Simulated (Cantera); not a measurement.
Standard-state values (1 bar) from the NASA 1993 polynomials, evaluated with Cantera. Values are per mole of reaction as written; species without (g) are pure solids or liquids, kept so even where they would boil at 1 bar.

3 SO₂(g) + 6 Na(g) = 3 Na₂S + 2 O₃(g)

| T (K) | ΔH° (kJ) | ΔS° (J/K) | ΔG° (kJ) | log10 K |
|---|---|---|---|---|
| 1125 | -487.4 | -776.0 | 385.6 | -17.91 |
| 1150 | ? | ? | ? | ? |
| 1175 | -476.6 | -766.6 | 424.2 | -18.86 |
| 1200 | -469.7 | -760.8 | 443.3 | -19.30 |
| 1225 | ? | ? | ? | ? |
| 1250 | -452.3 | -746.7 | 481.0 | -20.10 |
| 1275 | -441.7 | -738.3 | 499.6 | -20.47 |

**Question.** Fill in the missing entries.

**Answer.** 
- 1150, ΔH° (kJ): -482.4
- 1150, ΔS° (J/K): -771.7
- 1150, ΔG° (kJ): 405.0
- 1150, log10 K: -18.40
- 1225, ΔH° (kJ): -461.6
- 1225, ΔS° (J/K): -754.2
- 1225, ΔG° (kJ): 462.3
- 1225, log10 K: -19.71
